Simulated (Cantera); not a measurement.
Dilute partial oxidation

An isothermal, constant-pressure homogeneous reactor starts with C2H4 : O2 : N2 = 0.011 : 0.034 : 0.24 (molar parts), equivalence ratio 0.97, at 1150 K and 0.730 bar.

Model: GRI-Mech 3.0 (53 species, 325 reactions), integrated in Cantera. GRI-Mech 3.0 was tuned for natural gas; its chemistry of ethylene as a main component is partial and can be far from experiment. The temperature is held fixed by assumption; the heat of reaction is taken as removed at once.

```csv
t (s),x C2H4,x O2,x HCO,x H2O,x CH4
0.000900,0.0386,0.119,4.32e-11,2.49e-8,4.54e-9
0.00189,0.0208,0.0906,3.27e-6,0.0208,0.000361
0.00398,1.45e-10,0.0283,1.74e-7,0.0711,1.55e-5
0.00838,<1e-12,0.00669,6.38e-9,0.0759,<1e-12
0.0176,<1e-12,0.00416,2.17e-10,0.0768,<1e-12
0.0371,<1e-12,0.00366,6.67e-12,0.0771,<1e-12
0.0781,<1e-12,0.00354,<1e-12,0.0772,<1e-12
0.164,<1e-12,0.00351,<1e-12,0.0772,<1e-12
0.346,<1e-12,0.00351,<1e-12,0.0772,<1e-12
0.727,<1e-12,0.00351,<1e-12,0.0772,<1e-12
1.53,<1e-12,0.00351,<1e-12,0.0772,<1e-12
3.22,<1e-12,0.00351,<1e-12,0.0772,<1e-12
6.78,<1e-12,0.00351,<1e-12,0.0772,<1e-12
14.3,<1e-12,0.00351,<1e-12,0.0772,<1e-12
30.0,<1e-12,0.00351,<1e-12,0.0772,<1e-12
```
x: mole fraction; the columns are a selection and need not sum to one.

Equilibrium at this temperature and pressure: C2H4 <1e-12, O2 0.00350, HCO <1e-12, H2O 0.0772, CH4 <1e-12 (gas phase only).
